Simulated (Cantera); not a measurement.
Standard-state values (1 bar) from the NASA 1993 polynomials, evaluated with Cantera. Values are per mole of reaction as written; species without (g) are pure solids or liquids, kept so even where they would boil at 1 bar.

Ti4O7 + 4 Cl2(g) = 7 O(g) + 4 TiCl2, with ΔH° = 3087.0 kJ and ΔS° = 386.2 J/K at 300 K.

How far is the shortcut ΔG° ≈ ΔH°(300 K) − T·ΔS°(300 K) from the full temperature-dependent value at 650, 700, 750, 800, 850, 900, 950, 1000, 1050, 1100, 1150 K?


```csv
T (K),shortcut (kJ),full (kJ),difference (kJ),difference in log10 K
650,2836.0,2825.9,10.1,-0.81
700,2816.7,2804.2,12.5,-0.93
750,2797.4,2782.4,15.0,-1.05
800,2778.1,2760.4,17.7,-1.16
850,2758.8,2738.3,20.5,-1.26
900,2739.5,2716.0,23.4,-1.36
950,2720.2,2693.7,26.5,-1.46
1000,2700.9,2671.2,29.7,-1.55
1050,2681.5,2648.6,32.9,-1.64
1100,2662.2,2625.9,36.3,-1.72
1150,2642.9,2603.1,39.8,-1.81
```
The shortcut ignores the heat-capacity change of the reaction.
